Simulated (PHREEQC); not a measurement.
PHREEQC input (ion-association model, phreeqc.dat):

```
SOLUTION 1
  temp 20
  units mol/kgw
  pH 7 charge
  P 0.037
  K 0.037
  S(6) 3.8e-05
  Na 7.6e-05
END
```

Output (species under 1e-12 mol/kgw left out):

```
Initial solution 1.

-----------------------------Solution composition------------------------------

	Elements           Molality       Moles

	K                 3.700e-02   3.700e-02
	Na                7.600e-05   7.600e-05
	P                 3.700e-02   3.700e-02
	S(6)              3.800e-05   3.800e-05

----------------------------Description of solution----------------------------

                                       pH  =   4.575      Charge balance
                                       pe  =   4.000
    Specific Conductance (µS/cm,  20°C)  = 3084
                        Density (g/cm³)  =   1.00167
                               Volume (L)  =   1.00337
                        Activity of water  =   0.999
                 Ionic strength (mol/kgw)  =   3.727e-02
                       Mass of water (kg)  =   1.000e+00
                 Total alkalinity (eq/kg)  =  -8.293e-11
                       Temperature (°C)  =  20.00
                  Electrical balance (eq)  =   2.002e-10
 Percent error, 100*(Cat-|An|)/(Cat+|An|)  =   0.00
                               Iterations  =   9
                                  Total H  = 1.110864e+02
                                  Total O  = 5.565437e+01

----------------------------Distribution of species----------------------------

                                               Log       Log       Log    mole V
   Species          Molality    Activity  Molality  Activity     Gamma  cm³/mol

   H+              3.073e-05   2.663e-05    -4.512    -4.575    -0.062      0.00
   OH-             3.087e-10   2.568e-10    -9.511    -9.590    -0.080     -4.14
   H2O             5.551e+01   9.987e-01     1.744    -0.001     0.000     18.05
K             3.700e-02
   K+              3.699e-02   3.081e-02    -1.432    -1.511    -0.079      8.97
   KHPO4-          5.002e-06   4.230e-06    -5.301    -5.374    -0.073     38.67
   KSO4-           4.002e-06   3.384e-06    -5.398    -5.471    -0.073     34.11
Na            7.600e-05
   Na+             7.598e-05   6.400e-05    -4.119    -4.194    -0.075     -1.53
   NaHPO4-         1.039e-08   8.787e-09    -7.983    -8.056    -0.073     36.13
   NaSO4-          6.274e-09   5.306e-09    -8.202    -8.275    -0.073     15.27
P             3.700e-02
   H2PO4-          3.674e-02   3.107e-02    -1.435    -1.508    -0.073     33.50
   HPO4-2          1.394e-04   7.042e-05    -3.856    -4.152    -0.297      7.44
   H3PO4           1.137e-04   1.147e-04    -3.944    -3.941     0.004     47.12
   KHPO4-          5.002e-06   4.230e-06    -5.301    -5.374    -0.073     38.67
   NaHPO4-         1.039e-08   8.787e-09    -7.983    -8.056    -0.073     36.13
   PO4-3           5.414e-12   1.077e-12   -11.266   -11.968    -0.701    -21.54
S(6)          3.800e-05
   SO4-2           3.394e-05   1.708e-05    -4.469    -4.767    -0.298     14.38
   KSO4-           4.002e-06   3.384e-06    -5.398    -5.471    -0.073     34.11
   HSO4-           4.737e-08   3.975e-08    -7.325    -7.401    -0.076     40.05
   NaSO4-          6.274e-09   5.306e-09    -8.202    -8.275    -0.073     15.27

------------------------------Saturation indices-------------------------------

  Phase               SI** log IAP   log K(293 K,   1 atm)

  H2(g)           -17.19    -20.28   -3.09  H2
  H2O(g)           -1.63     -0.00    1.63  H2O
  O2(g)           -50.61    -53.47   -2.85  O2

**For a gas, SI = log10(fugacity). Fugacity = pressure * phi / 1 atm.
  For ideal gases, phi = 1.
```

This is a speciation only: nothing precipitates in the calculation. Rows of some solids may be left out of the saturation table. The pe isn't typed and stays at its default of 4, so the indices of metals, sulfur and redox gases mean little.
